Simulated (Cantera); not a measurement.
Charge: 1 mol SiCl₄, a varied amount of C₃H₈, 200 mol H₂, at 40000 Pa.

Method: chemical equilibrium by Gibbs-energy minimisation in Cantera with the NASA 1993 tables (ideal gas, pure condensed phases). Candidate condensed phases: C, C₆H₆, C₇H₈, C₈H₁₈, Si, SiC; 109 gas species. Mutual solubility and eutectic melting of coexisting phases are not modelled. The tables' values for SiCl₃ are old estimates. Kinetics and transport are ignored.

Stable condensed phases, one row left out:

```
T in K \ n(C₃H₈) in mol
         0.009 0.012 0.015 0.019 0.024 0.031  0.04 0.052 0.066 0.085  0.11
   2348      A     A     A     A     A     A     A     A     B     B     B
   2273      C     C     C     C     D     D     D     D     D     D     B
   2123      D     D     D     D     D     D     D     D     D     D     D
   2048      D     D     D     D     D     D     D     D     D     D     D
   1973      D     D     D     D     D     D     D     D     D     D     D
   1898      D     D     D     D     D     D     D     D     D     D     D
   1823      D     D     D     D     D     D     D     D     D     D     D
   1748      D     D     D     D     D     D     D     D     D     D     D
```

A: gas only; B: SiC; C: Si; D: Si + SiC.

Give the row for 2198 K.

0.009: Si + SiC; 0.012: Si + SiC; 0.015: Si + SiC; 0.019: Si + SiC; 0.024: Si + SiC; 0.031: Si + SiC; 0.04: Si + SiC; 0.052: Si + SiC; 0.066: Si + SiC; 0.085: Si + SiC; 0.11: Si + SiC.
